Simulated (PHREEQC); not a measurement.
PHREEQC input (ion-association model, wateq4f.dat):

```
SOLUTION 1
  temp 25
  units mmol/kgw
  pH 7 charge
  N(5) 6
  Cl 60
  Ni 18
  Mg 12
END
```

Output (species under 1e-10 mol/kgw left out):

```
Initial solution 1.

-----------------------------Solution composition------------------------------

	Elements           Molality       Moles

	Cl                6.000e-02   6.000e-02
	Mg                1.200e-02   1.200e-02
	N(5)              6.000e-03   6.000e-03
	Ni                1.800e-02   1.800e-02

----------------------------Description of solution----------------------------

                                       pH  =   2.304      Charge balance
                                       pe  =   4.000
                        Activity of water  =   0.998
                 Ionic strength (mol/kgw)  =   9.379e-02
                       Mass of water (kg)  =   1.000e+00
                 Total alkalinity (eq/kg)  =  -6.000e-03
                       Temperature (°C)  =  25.00
                  Electrical balance (eq)  =   5.277e-11
 Percent error, 100*(Cat-|An|)/(Cat+|An|)  =   0.00
                               Iterations  =   9
                                  Total H  = 1.110184e+02
                                  Total O  = 5.552422e+01

----------------------------Distribution of species----------------------------

                                               Log       Log       Log    mole V
   Species          Molality    Activity  Molality  Activity     Gamma  cm³/mol

   H+              6.000e-03   4.968e-03    -2.222    -2.304    -0.082      0.00
   H2O             5.551e+01   9.983e-01     1.744    -0.001     0.000     18.07
Cl            6.000e-02
   Cl-             5.883e-02   4.524e-02    -1.230    -1.344    -0.114     (0)
   NiCl+           9.312e-04   7.308e-04    -3.031    -3.136    -0.105     (0)
   NiCl2           1.175e-04   1.200e-04    -3.930    -3.921     0.009     (0)
Mg            1.200e-02
   Mg+2            1.200e-02   4.963e-03    -1.921    -2.304    -0.383     (0)
N(5)          6.000e-03
   NO3-            6.000e-03   4.552e-03    -2.222    -2.342    -0.120     (0)
Ni            1.800e-02
   Ni+2            1.695e-02   6.431e-03    -1.771    -2.192    -0.421     (0)
   NiCl+           9.312e-04   7.308e-04    -3.031    -3.136    -0.105     (0)
   NiCl2           1.175e-04   1.200e-04    -3.930    -3.921     0.009     (0)
   NiOH+           2.273e-10   1.784e-10    -9.643    -9.749    -0.105     (0)

------------------------------Saturation indices-------------------------------

  Phase               SI** log IAP   log K(298 K,   1 atm)

  Brucite         -14.54      2.30   16.84  Mg(OH)2
  Bunsenite       -10.03      2.42   12.45  NiO
  H2(g)           -12.61    -15.76   -3.15  H2
  H2O(g)           -1.51     -0.00    1.51  H2O
  Ni(OH)2          -8.39      2.41   10.80  Ni(OH)2
  O2(g)           -57.97    -60.87   -2.89  O2

**For a gas, SI = log10(fugacity). Fugacity = pressure * phi / 1 atm.
  For ideal gases, phi = 1.
```

Precipitation was switched off in this run. Rows of some solids may be left out of the saturation table. The pe isn't typed and stays at its default of 4, so the indices of metals, sulfur and redox gases mean little.
